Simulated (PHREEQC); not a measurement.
Part of a PHREEQC output (ion-association model, phreeqc.dat) (species under 1e-09 mol/kgw left out):

```
Initial solution 1.

-----------------------------Solution composition------------------------------

	Elements           Molality       Moles

	Ca                3.000e-02   3.000e-02
	Cl                6.000e-02   6.000e-02
	Na                9.600e-04   9.600e-04
	P                 4.800e-04   4.800e-04

----------------------------Description of solution----------------------------

                                       pH  =   7.605      Charge balance
                                       pe  =   4.000
    Specific Conductance (µS/cm,  20°C)  = 5681
                        Density (g/cm³)  =   1.00103
                               Volume (L)  =   1.00237
                        Activity of water  =   0.998
                 Ionic strength (mol/kgw)  =   9.011e-02
                       Mass of water (kg)  =   1.000e+00
                 Total alkalinity (eq/kg)  =   4.800e-04
                       Temperature (°C)  =  20.00
                  Electrical balance (eq)  =  -3.941e-15
 Percent error, 100*(Cat-|An|)/(Cat+|An|)  =  -0.00
                               Iterations  =   9
                                  Total H  = 1.110129e+02
                                  Total O  = 5.550814e+01

----------------------------Distribution of species----------------------------

                                               Log       Log       Log    mole V
   Species          Molality    Activity  Molality  Activity     Gamma  cm³/mol

   OH-             3.571e-07   2.753e-07    -6.447    -6.560    -0.113     -3.99
   H+              2.989e-08   2.483e-08    -7.525    -7.605    -0.081      0.00
   H2O             5.551e+01   9.985e-01     1.744    -0.001     0.000     18.05
Ca            3.000e-02
   Ca+2            2.967e-02   1.203e-02    -1.528    -1.920    -0.392    -17.56
   CaHPO4          2.894e-04   2.955e-04    -3.539    -3.530     0.009     (0)
   CaPO4-          3.214e-05   2.558e-05    -4.493    -4.592    -0.099     (0)
   CaH2PO4+        7.107e-06   5.656e-06    -5.148    -5.247    -0.099     (0)
   CaOH+           1.018e-07   8.027e-08    -6.992    -7.095    -0.103     (0)
Cl            6.000e-02
   Cl-             6.000e-02   4.654e-02    -1.222    -1.332    -0.110     18.15
Na            9.600e-04
   Na+             9.599e-04   7.608e-04    -3.018    -3.119    -0.101     -1.39
   NaHPO4-         9.184e-08   7.309e-08    -7.037    -7.136    -0.099     39.67
P             4.800e-04
   CaHPO4          2.894e-04   2.955e-04    -3.539    -3.530     0.009     (0)
   HPO4-2          1.258e-04   4.927e-05    -3.900    -4.307    -0.407      7.82
   CaPO4-          3.214e-05   2.558e-05    -4.493    -4.592    -0.099     (0)
   H2PO4-          2.547e-05   2.027e-05    -4.594    -4.693    -0.099     33.66
   CaH2PO4+        7.107e-06   5.656e-06    -5.148    -5.247    -0.099     (0)
   NaHPO4-         9.184e-08   7.309e-08    -7.037    -7.136    -0.099     39.67
   PO4-3           7.728e-09   8.082e-10    -8.112    -9.092    -0.981    -20.71

------------------------------Saturation indices-------------------------------

  Phase               SI** log IAP   log K(293 K,   1 atm)

  H2(g)           -23.25    -26.34   -3.09  H2
  H2O(g)           -1.63     -0.00    1.63  H2O
  Halite           -6.02     -4.45    1.57  NaCl
  Hydroxyapatite   10.87      7.90   -2.97  Ca5(PO4)3OH
  O2(g)           -38.49    -41.35   -2.85  O2

**For a gas, SI = log10(fugacity). Fugacity = pressure * phi / 1 atm.
  For ideal gases, phi = 1.
```

Task: What share of the P does its main species hold, and what mean charge does dissolved P carry?

Result: CaHPO4 holds 60 % of the P; over all its species the charge per P is -0.63.

Precipitation was switched off in this run. The solution is supersaturated, for example in Hydroxyapatite, so a real one may precipitate; this is no full list. Complexes and solids missing from the database can't appear. Rows of some solids may be left out of the saturation table. The pe isn't typed and stays at its default of 4, so the indices of metals, sulfur and redox gases mean little.
